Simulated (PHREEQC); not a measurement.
Part of a PHREEQC output (ion-association model, wateq4f.dat) (species under 1e-09 mol/kgw left out):

```
Initial solution 1.

-----------------------------Solution composition------------------------------

	Elements           Molality       Moles

	B                 2.800e-03   2.800e-03
	Cl                3.800e-04   3.800e-04
	Cu(2)             1.400e-03   1.400e-03
	F                 1.120e-02   1.120e-02
	K                 3.800e-04   3.800e-04

----------------------------Description of solution----------------------------

                                       pH  =   3.041      Charge balance
                                       pe  =   4.000
                        Activity of water  =   1.000
                 Ionic strength (mol/kgw)  =   5.486e-03
                       Mass of water (kg)  =   1.000e+00
                 Total alkalinity (eq/kg)  =  -8.400e-03
                       Temperature (°C)  =  25.00
                  Electrical balance (eq)  =   1.552e-13
 Percent error, 100*(Cat-|An|)/(Cat+|An|)  =   0.00
                               Iterations  =  12
                                  Total H  = 1.110193e+02
                                  Total O  = 5.550964e+01

----------------------------Distribution of species----------------------------

                                               Log       Log       Log    mole V
   Species          Molality    Activity  Molality  Activity     Gamma  cm³/mol

   H+              9.778e-04   9.104e-04    -3.010    -3.041    -0.031      0.00
   H2O             5.551e+01   9.998e-01     1.744    -0.000     0.000     18.07
B             2.800e-03
   BF4-            1.466e-03   1.351e-03    -2.834    -2.869    -0.036     (0)
   H3BO3           9.802e-04   9.814e-04    -3.009    -3.008     0.001     (0)
   BF3OH-          2.248e-04   2.071e-04    -3.648    -3.684    -0.036     (0)
   BF2(OH)2-       1.280e-04   1.179e-04    -3.893    -3.928    -0.036     (0)
   BF(OH)3-        7.459e-07   6.872e-07    -6.127    -6.163    -0.036     (0)
Cl            3.800e-04
   Cl-             3.790e-04   3.498e-04    -3.421    -3.456    -0.035     (0)
   CuCl+           1.026e-06   9.481e-07    -5.989    -6.023    -0.034     (0)
Cu(2)         1.400e-03
   Cu+2            1.364e-03   1.007e-03    -2.865    -2.997    -0.132     (0)
   CuF+            3.488e-05   3.222e-05    -4.457    -4.492    -0.034     (0)
   CuCl+           1.026e-06   9.481e-07    -5.989    -6.023    -0.034     (0)
   CuOH+           1.197e-08   1.106e-08    -7.922    -7.956    -0.034     (0)
F             1.120e-02
   HF              2.398e-03   2.401e-03    -2.620    -2.620     0.001     (0)
   F-              1.906e-03   1.759e-03    -2.720    -2.755    -0.035     (0)
   BF4-            1.466e-03   1.351e-03    -2.834    -2.869    -0.036     (0)
   BF3OH-          2.248e-04   2.071e-04    -3.648    -3.684    -0.036     (0)
   BF2(OH)2-       1.280e-04   1.179e-04    -3.893    -3.928    -0.036     (0)
   CuF+            3.488e-05   3.222e-05    -4.457    -4.492    -0.034     (0)
   HF2-            1.756e-05   1.620e-05    -4.756    -4.790    -0.035     (0)
   H2F2            1.501e-05   1.503e-05    -4.824    -4.823     0.001     (0)
   BF(OH)3-        7.459e-07   6.872e-07    -6.127    -6.163    -0.036     (0)
K             3.800e-04
   K+              3.800e-04   3.508e-04    -3.420    -3.455    -0.035     (0)

------------------------------Saturation indices-------------------------------

  Phase               SI** log IAP   log K(298 K,   1 atm)

  Atacamite        -7.67     -0.33    7.34  Cu2(OH)3Cl
  Cu(OH)2          -5.56      3.08    8.64  Cu(OH)2
  CuF2             -7.89     -8.51   -0.62  CuF2
  CuF2:2H2O        -3.96     -8.51   -4.55  CuF2:2H2O
  H2(g)           -14.08    -17.23   -3.15  H2
  H2O(g)           -1.51     -0.00    1.51  H2O
  Melanothallite  -13.64     -9.91    3.73  CuCl2
  O2(g)           -55.02    -57.92   -2.89  O2
  Tenorite         -4.54      3.08    7.62  CuO

**For a gas, SI = log10(fugacity). Fugacity = pressure * phi / 1 atm.
  For ideal gases, phi = 1.
```

Task: What share of the F does its main species hold, and what mean charge does dissolved F carry?

Result: BF4- holds 52 % of the F; over all its species the charge per F is -0.33.

Precipitation was switched off in this run. Species that the database lacks are ignored. Real BF4- forms and hydrolyses slowly; the run takes it at equilibrium. Rows of some solids may be left out of the saturation table. The pe isn't typed and stays at its default of 4, so the indices of metals, sulfur and redox gases mean little.
